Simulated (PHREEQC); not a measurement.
0.72 g of hydrous ferric oxide (600 m²/g; 0.2 weak and 0.005 strong sites per Fe, Dzombak-Morel constants, diffuse double layer) in 1 kg of water with 0.3 mol/kgw of an inert sodium salt and 9.6e-05 mol CuCl2, at 25 °C; the pH is set by adding NaOH or the inert anion's acid. O2 is buffered at 0.21 atm. The system is closed to CO2. No solid was allowed to form.

Model: ion-association model, wateq4f.dat, run in PHREEQC.

```csv
pH,Cu sorbed (%),surface charge σ (C/m²),surface potential ψ (mV)
3,0.1,0.368,125
3.5,0.5,0.363,125
4,4.7,0.349,123
4.5,23.9,0.319,118
5,59.7,0.271,110
5.5,89.8,0.215,99
6,98.4,0.160,84
6.5,99.8,0.112,68
7,99.9,0.072,50
7.5,100.0,0.040,30
8,100.0,0.012,10
8.5,99.9,-0.015,-12
9,99.9,-0.044,-33
9.5,99.9,-0.078,-52
10,99.8,-0.119,-71
10.5,99.5,-0.169,-87
11,98.7,-0.223,-100
```

Along this series the solution becomes supersaturated in solids that the run did not let form, among them Tenorite. Species that the database lacks are ignored. The database's constant for dissolved Cu(OH)2 is higher than later reviews accept. The oxide is taken as insoluble; below pH 4 it would dissolve.
